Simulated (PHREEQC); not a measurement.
PHREEQC input (ion-association model, phreeqc.dat):

```
SOLUTION 1
  temp 25
  units mmol/kgw
  pH 7 charge
  S(6) 42
  Na 42
  Cl 0.051
  K 0.051
END
```

Output:

```
Initial solution 1.

-----------------------------Solution composition------------------------------

	Elements           Molality       Moles

	Cl                5.100e-05   5.100e-05
	K                 5.100e-05   5.100e-05
	Na                4.200e-02   4.200e-02
	S(6)              4.200e-02   4.200e-02

----------------------------Description of solution----------------------------

                                       pH  =   1.723      Charge balance
                                       pe  =   4.000
    Specific Conductance (µS/cm,  25°C)  = 11656
                        Density (g/cm³)  =   1.00099
                               Volume (L)  =   1.00406
                        Activity of water  =   0.998
                 Ionic strength (mol/kgw)  =   8.414e-02
                       Mass of water (kg)  =   1.000e+00
                 Total alkalinity (eq/kg)  =  -4.200e-02
                       Temperature (°C)  =  25.00
                  Electrical balance (eq)  =  -7.194e-13
 Percent error, 100*(Cat-|An|)/(Cat+|An|)  =  -0.00
                               Iterations  =   9
                                  Total H  = 1.110544e+02
                                  Total O  = 5.567422e+01

----------------------------Distribution of species----------------------------

                                               Log       Log       Log    mole V
   Species          Molality    Activity  Molality  Activity     Gamma  cm³/mol

   H+              2.272e-02   1.891e-02    -1.644    -1.723    -0.080      0.00
   OH-             6.898e-13   5.343e-13   -12.161   -12.272    -0.111     -3.77
   H2O             5.551e+01   9.982e-01     1.744    -0.001     0.000     18.07
Cl            5.100e-05
   Cl-             5.100e-05   3.973e-05    -4.292    -4.401    -0.108     18.31
H(0)          4.966e-15
   H2              2.483e-15   2.531e-15   -14.605   -14.597     0.008     28.61
K             5.100e-05
   K+              4.826e-05   3.749e-05    -4.316    -4.426    -0.110      9.22
   KSO4-           2.737e-06   2.186e-06    -5.563    -5.660    -0.098     34.35
Na            4.200e-02
   Na+             4.033e-02   3.206e-02    -1.394    -1.494    -0.100     -1.13
   NaSO4-          1.670e-03   1.333e-03    -2.777    -2.875    -0.098     16.06
   NaOH            1.680e-24   1.713e-24   -23.775   -23.766     0.008     (0)
O(0)          0.000e+00
   O2              0.000e+00   0.000e+00   -63.197   -63.188     0.008     30.40
S(6)          4.200e-02
   SO4-2           2.104e-02   8.297e-03    -1.677    -2.081    -0.404     15.49
   HSO4-           1.928e-02   1.525e-02    -1.715    -1.817    -0.102     40.51
   NaSO4-          1.670e-03   1.333e-03    -2.777    -2.875    -0.098     16.06
   KSO4-           2.737e-06   2.186e-06    -5.563    -5.660    -0.098     34.35

------------------------------Saturation indices-------------------------------

  Phase               SI** log IAP   log K(298 K,   1 atm)

  H2(g)           -11.50    -14.60   -3.10  H2
  H2O(g)           -1.50     -0.00    1.50  H2O
  Halite           -7.46     -5.89    1.57  NaCl
  O2(g)           -60.30    -63.19   -2.89  O2
  Sylvite          -9.73     -8.83    0.90  KCl

**For a gas, SI = log10(fugacity). Fugacity = pressure * phi / 1 atm.
  For ideal gases, phi = 1.
```

No solid was allowed to form. Rows of some solids may be left out of the saturation table. The pe isn't typed and stays at its default of 4, so the indices of metals, sulfur and redox gases mean little.
